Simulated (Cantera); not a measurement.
Reactions in the system Cr-H-N-O

Standard-state values (1 bar) from the NASA 1993 polynomials, evaluated with Cantera. Values are per mole of reaction as written; species without (g) are pure solids or liquids, kept so even where they would boil at 1 bar.

3 H2O(g) + 2 CrN + 3 O(g) → 2 CrO3(g) + 2 NH3(g)

```tsv
T (K)	ΔH° (kJ)	ΔS° (J/K)	ΔG° (kJ)	log10 K
300	-465.3	-206.7	-403.2	70.21
1223	-498.0	-266.1	-172.6	7.37
1273	-499.2	-267.0	-159.3	6.54
1323	-500.3	-267.8	-145.9	5.76
1373	-501.4	-268.7	-132.5	5.04
1423	-502.6	-269.5	-119.1	4.37
1473	-503.7	-270.3	-105.6	3.74
1523	-504.9	-271.1	-92.0	3.16
```
